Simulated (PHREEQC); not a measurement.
PHREEQC input (ion-association model, phreeqc.dat):

```
SOLUTION 1
  temp 35
  pressure 100
  units mol/kgw
  pH 7 charge
  Cl 0.26679
  Fe(3) 0.014
  Ca 0.11
  Na 0.004
END
```

Output:

```
Initial solution 1.

-----------------------------Solution composition------------------------------

	Elements           Molality       Moles

	Ca                1.100e-01   1.100e-01
	Cl                2.668e-01   2.668e-01
	Fe(3)             1.400e-02   1.400e-02
	Na                4.000e-03   4.000e-03

----------------------------Description of solution----------------------------

                                       pH  =   2.374      Charge balance
                                       pe  =   4.000
    Specific Conductance (µS/cm,  35°C)  = 28400
                        Density (g/cm³)  =   1.01004
                               Volume (L)  =   1.00474
                        Activity of water  =   0.993
                 Ionic strength (mol/kgw)  =   3.887e-01
                       Mass of water (kg)  =   1.000e+00
                 Total alkalinity (eq/kg)  =  -2.879e-02
                       Temperature (°C)  =  35.00
                           Pressure (atm)  = 100.00
                  Electrical balance (eq)  =  -3.317e-17
 Percent error, 100*(Cat-|An|)/(Cat+|An|)  =  -0.00
                               Iterations  =  12
                                  Total H  = 1.110226e+02
                                  Total O  = 5.551090e+01

----------------------------Distribution of species----------------------------

                                               Log       Log       Log    mole V
   Species          Molality    Activity  Molality  Activity     Gamma  cm³/mol

   H+              5.477e-03   4.223e-03    -2.261    -2.374    -0.113      0.00
   OH-             8.211e-12   5.335e-12   -11.086   -11.273    -0.187     -2.69
   H2O             5.551e+01   9.934e-01     1.744    -0.003     0.000     18.05
Ca            1.100e-01
   Ca+2            1.100e-01   2.955e-02    -0.959    -1.529    -0.571    -16.13
   CaOH+           1.598e-12   1.162e-12   -11.797   -11.935    -0.138     (0)
Cl            2.668e-01
   Cl-             2.580e-01   1.713e-01    -0.588    -0.766    -0.178     18.87
   FeCl+2          6.236e-03   1.445e-03    -2.205    -2.840    -0.635     (0)
   FeCl2+          1.263e-03   8.761e-04    -2.899    -3.057    -0.159     (0)
   FeCl3           1.478e-05   1.616e-05    -4.830    -4.792     0.039     (0)
Fe(3)         1.400e-02
   FeCl+2          6.236e-03   1.445e-03    -2.205    -2.840    -0.635     (0)
   FeOH+2          2.373e-03   5.500e-04    -2.625    -3.260    -0.635     (0)
   Fe+3            1.982e-03   1.909e-04    -2.703    -3.719    -1.016     (0)
   FeCl2+          1.263e-03   8.761e-04    -2.899    -3.057    -0.159     (0)
   Fe2(OH)2+4      8.861e-04   5.458e-06    -3.053    -5.263    -2.210     (0)
   Fe(OH)2+        9.430e-05   6.637e-05    -4.025    -4.178    -0.153     (0)
   Fe3(OH)4+5      8.811e-05   3.100e-08    -4.055    -7.509    -3.454     (0)
   FeCl3           1.478e-05   1.616e-05    -4.830    -4.792     0.039     (0)
   Fe(OH)3         3.009e-09   3.291e-09    -8.522    -8.483     0.039     (0)
   Fe(OH)4-        1.588e-15   1.118e-15   -14.799   -14.952    -0.153     (0)
H(0)          1.875e-16
   H2              9.373e-17   1.025e-16   -16.028   -15.989     0.039     28.55
Na            4.000e-03
   Na+             4.000e-03   2.876e-03    -2.398    -2.541    -0.143     -0.01
   NaOH            1.388e-24   1.518e-24   -23.857   -23.819     0.039     (0)
O(0)          0.000e+00
   O2              0.000e+00   0.000e+00   -57.412   -57.373     0.039     30.92

------------------------------Saturation indices-------------------------------

  Phase               SI** log IAP   log K(308 K, 100 atm)

  Fe(OH)3(a)       -1.40      3.40    4.80  Fe(OH)3
  Goethite          4.77      3.40   -1.37  FeOOH
  H2(g)           -12.82    -15.99   -3.17  H2
  H2O(g)           -1.23     -0.00    1.22  H2O
  Halite           -4.90     -3.31    1.59  NaCl
  Hematite         11.58      6.80   -4.78  Fe2O3
  O2(g)           -54.36    -57.37   -3.01  O2

**For a gas, SI = log10(fugacity). Fugacity = pressure * phi / 1 atm.
  For ideal gases, phi = 1.
```

Precipitation was switched off in this run. Saturation is exceeded, for instance for Hematite (slow to form), Goethite (slow to form); the values hold only as long as no solid forms. Under pressure, the constants of complexes without a molar volume in the database are unreliable. Rows of some solids may be left out of the saturation table. The pe isn't typed and stays at its default of 4, so the indices of metals, sulfur and redox gases mean little. The printed conductance leaves out ions that have no diffusion coefficient in the database. Solids whose constants lack an enthalpy keep their 25 °C log K in the table. Solids without a molar volume get a wrong pressure term in the table.
